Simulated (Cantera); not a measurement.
An adiabatic, constant-pressure homogeneous reactor starts with 9.51 % C2H4, 19.0 % O2, 71.5 % N2, equivalence ratio 1.5, at 1300 K and 1000000 Pa.

Cantera simulation using GRI-Mech 3.0 (53 species, 325 reactions); the numbers are that mechanism's predictions, not measurements. GRI-Mech 3.0 was tuned for natural gas; its chemistry of ethylene as a main component is partial and can be far from experiment.

Question: Predict: time of steepest temperature rise; temperature at 3.00 s; equilibrium temperature; x(O2) at 3.00 s; x(NO) at 3.00 s; x(CO) at 3.00 s.

Answer: 
| Item | Value |
|---|---|
| time of steepest temperature rise | 94.4 µs |
| temperature at 3.00 s | 2903 K |
| equilibrium temperature | 2903 K |
| x(O2) at 3.00 s | 0.000639 (gas-phase equilibrium 0.000639) |
| x(NO) at 3.00 s | 0.00212 (gas-phase equilibrium 0.00212) |
| x(CO) at 3.00 s | 0.128 (gas-phase equilibrium 0.128) |
